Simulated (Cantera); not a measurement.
## Stirred combustor or abatement burner

A perfectly stirred reactor is fed with 3.91 % C2H4, 20.2 % O2, 75.9 % N2, equivalence ratio 0.58, at 100000 Pa; it is adiabatic with a 300 K inlet, and is followed from long to short residence time, starting on the burning branch (τ in s: 0.043, 0.019, 0.0081, 0.0035, 0.0015, 0.00066, 0.00028, 0.00012, 5.3e-05, 2.3e-05).

Computed with Cantera and GRI-Mech 3.0 (53 species, 325 reactions). GRI-Mech 3.0 was tuned for natural gas; its chemistry of ethylene as a main component is partial and can be far from experiment.

```
τ (s)    T (K)    x C2H4    x O2   x C2H2    x CH2    x N2O       x O
-------  -----  --------  ------  -------  -------  -------  --------
0.043     1759   8.78e-6  0.0848  2.31e-6  3.23e-8  7.21e-7  0.000407
0.019     1749   1.39e-5  0.0849  2.85e-6  6.92e-8  7.24e-7  0.000672
0.0081    1733   2.23e-5  0.0853  3.55e-6  1.52e-7  6.58e-7   0.00111
0.0035    1708   3.64e-5  0.0859  4.49e-6  3.23e-7  5.62e-7   0.00175
0.0015    1670   6.24e-5  0.0870  6.00e-6  6.74e-7  4.65e-7   0.00260
0.00066   1618  0.000115  0.0891  8.76e-6  1.35e-6  3.77e-7   0.00345
0.00028   1535  0.000269  0.0938  1.63e-5  2.87e-6  2.82e-7   0.00375
0.00012    300    0.0391   0.202   <1e-12   <1e-12   <1e-12    <1e-12
5.3e-5     300    0.0391   0.202   <1e-12   <1e-12   <1e-12    <1e-12
2.3e-5     300    0.0391   0.202   <1e-12   <1e-12   <1e-12    <1e-12
```
x: mole fraction; the columns are a selection and need not sum to one.
